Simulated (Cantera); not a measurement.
## Adiabatic ignition

An adiabatic, constant-pressure homogeneous reactor starts with 5.88 % C2H4, 14.7 % O2, 79.4 % N2, at 1675 K and 23000 Pa.

Computed with Cantera and GRI-Mech 3.0 (53 species, 325 reactions). GRI-Mech 3.0 was tuned for natural gas; its chemistry of ethylene as a main component is partial and can be far from experiment.

```tsv
t (s)	T (K)	x C2H4	x O2	x CH2O	x CH4	x C2H6	x CH3	x OH
6.00e-6	1675	0.0588	0.147	2.67e-8	3.82e-10	<1e-12	5.54e-8	2.53e-8
2.66e-5	1675	0.0587	0.147	2.42e-6	1.22e-7	7.95e-11	5.79e-6	1.38e-6
0.000118	2475	<1e-12	0.0207	4.31e-9	1.13e-9	<1e-12	9.28e-9	0.0159
0.000524	2515	<1e-12	0.0159	8.37e-11	<1e-12	<1e-12	<1e-12	0.0164
0.00233	2602	<1e-12	0.0140	9.97e-11	<1e-12	<1e-12	<1e-12	0.0160
0.0103	2677	<1e-12	0.0113	1.28e-10	<1e-12	<1e-12	<1e-12	0.0147
0.0458	2678	<1e-12	0.0109	1.30e-10	<1e-12	<1e-12	<1e-12	0.0145
0.203	2678	<1e-12	0.0109	1.30e-10	<1e-12	<1e-12	<1e-12	0.0145
0.901	2678	<1e-12	0.0109	1.30e-10	<1e-12	<1e-12	<1e-12	0.0145
4.00	2678	<1e-12	0.0109	1.30e-10	<1e-12	<1e-12	<1e-12	0.0145
```
x: mole fraction; the columns are a selection and need not sum to one.

```json
{
 "time_of_steepest_temperature_rise": "93.0 µs",
 "temperature at 4.00 s": "2678 K",
 "equilibrium_temperature": "2678 K",
 "x(C2H4) at 4.00 s": "<1e-12 (gas-phase equilibrium <1e-12)",
 "x(O2) at 4.00 s": "0.0109 (gas-phase equilibrium 0.0109)",
 "x(CH2O) at 4.00 s": "1.30e-10 (gas-phase equilibrium 1.30e-10)"
}
```
